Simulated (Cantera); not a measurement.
Source: NASA polynomial tables (part measured, part estimated), evaluated in Cantera. Values are per mole of reaction as written; species without (g) are pure solids or liquids, kept so even where they would boil at 1 bar. The tables' values for BOCl are old estimates.

### Question
Between 1423 and 2023 K, where is each reaction favourable under standard conditions?
- BF₃(g) + B₂O₃ → B₃O₃F₃(g)
- 3 BOCl(g) → B₂O₃ + 3 Cl(g) + B

### Answer
- BF₃(g) + B₂O₃ → B₃O₃F₃(g): ΔG° is 23 kJ at 1423 K and 31 kJ at 2023 K; it stays positive (K < 1). ΔH° is 0 kJ and ΔS° -15 J/K at 2023 K.
- 3 BOCl(g) → B₂O₃ + 3 Cl(g) + B: ΔG° is 212 kJ at 1423 K and 252 kJ at 2023 K; it stays positive (K < 1). ΔH° is 132 kJ and ΔS° -59 J/K at 2023 K.
